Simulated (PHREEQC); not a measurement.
A solution holds 0.074 mol/kgw K2SO4, 0.16 mol/kgw Sr(NO3)2 and 0.0073 mol/kgw CdCl2, at 25 °C. Closed to the air; pH follows from the charge balance.

All values are PHREEQC results (ion-association model, wateq4f.dat), not measurements.

Task: The ionic strength comes out as 0.565 mol/kgw. What activity coefficients do KSO4-, SO4-2, CdCl+, Cl-, NO3- get?

Result: KSO4- 0.69, SO4-2 0.20, CdCl+ 0.74, Cl- 0.64, NO3- 0.60.

This is a speciation only: nothing precipitates in the calculation. Saturation is exceeded, for instance for Celestite; the values hold only as long as no solid forms. Species that the database lacks are ignored.
